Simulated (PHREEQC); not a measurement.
Solution (25 °C): 53 mmol/kgw Na2S, 0.34 mmol/kgw NaHCO3 and 0.25 mmol/kgw MnCl2. Closed to the air; pH follows from the charge balance.

Model: ion-association model, wateq4f.dat, run in PHREEQC.

### Question
Give the saturation index SI = log(IAP/K) of Pyrochroite (Mn(OH)2), Natron (Na2CO3:10H2O), Rhodochrosite (MnCO3), MnS(Green) (MnS), before anything precipitates. Which could form?

### Answer
Pyrochroite +3.39; Natron -5.03; Rhodochrosite +0.82; MnS(Green) +0.80. Supersaturated: Pyrochroite, Rhodochrosite, MnS(Green). (pH 12.38.)

With this much S-2 the pH rests on the database's HS-/S-2 constant; if that pK is higher, the solution is more alkaline. The database's pK near 12.9 for HS-/S-2 is now thought far too low, so its S-2 is overstated.
